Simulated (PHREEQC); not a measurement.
0.083 g of hydrous ferric oxide (600 m²/g; 0.2 weak and 0.005 strong sites per Fe, Dzombak-Morel constants, diffuse double layer) in 1 kg of water with 0.001 mol/kgw of an inert sodium salt and 0.00019 mol NaAsO2, at 25 °C; the pH is set by adding NaOH or the inert anion's acid. No oxygen is let in. CO2 from the air is kept out. No solid was allowed to form.

Base run: PHREEQC, ion-association model, wateq4f.dat. Each further column changes one thing. The table gives surface potential ψ (mV).

```
pH   base  background salt from 0.001 to 0.0001 mol/kgw  oxide from 0.083 to 0.42 g/kgw
---  ----  --------------------------------------------  ------------------------------
3     196                                           203                      (withheld)
4     173                                           186                             203
4.5   157                                    (withheld)                             186
5.5   121                                    (withheld)                             142
6.5    79                                    (withheld)                              91
7.5    31                                    (withheld)                              35
8       6                                             6                               6
9     -47                                    (withheld)                             -51
```

Task: Some entries are withheld; supply them.

Result: 
- 3, oxide from 0.083 to 0.42 g/kgw: 223
- 4.5, background salt from 0.001 to 0.0001 mol/kgw: 171
- 5.5, background salt from 0.001 to 0.0001 mol/kgw: 132
- 6.5, background salt from 0.001 to 0.0001 mol/kgw: 86
- 7.5, background salt from 0.001 to 0.0001 mol/kgw: 34
- 9, background salt from 0.001 to 0.0001 mol/kgw: -49

The oxide is taken as insoluble; below pH 4 it would dissolve.
